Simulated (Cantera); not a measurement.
SiO2 + CH4 + H2 (carbothermic reduction)

A closed system holds: 1 mol SiO2, 3.8 mol CH4, 0.3 mol H2.

These are equilibrium values from Cantera (NASA tables, ideal gas, pure condensed phases), not measurements of a reactor. Candidate condensed phases: C, C6H6, C7H8, C8H18, H2O, Si, SiC, SiO2; 123 gas species. Mutual solubility and eutectic melting of coexisting phases are not modelled. The tables hold silica as quartz up to 1696 K and as liquid above; real silica turns to tridymite and cristobalite and melts near 1996 K. Equilibrium is a limit: real reactors are often held back by kinetics, nucleation or transport.

Stable condensed phases:

```
T in K \ P in Pa
              10      68     460    3200   22000  150000 1000000
   2325        A       A       B       B       B       B       B
   2225        A       A       B       B       B       B       B
   2125        A       B       B       B       B       B       B
   2025        B       B       B       B       B       B       B
   1925        B       B       B       B       B       B       B
   1825        B       B       B       B       B       B       C
   1725        B       B       B       B       B       B       C
   1625        B       B       B       B       B       C       C
   1525        B       B       B       B       C       C       C
   1425        B       B       B       C       C       C       C
   1325        B       B       B       C       C       C       C
   1225        B       C       C       C       C       C       D
   1125        C       C       C       C       C       D       D
```

A: C; B: C + SiC; C: C + SiC + SiO2; D: C + SiO2.
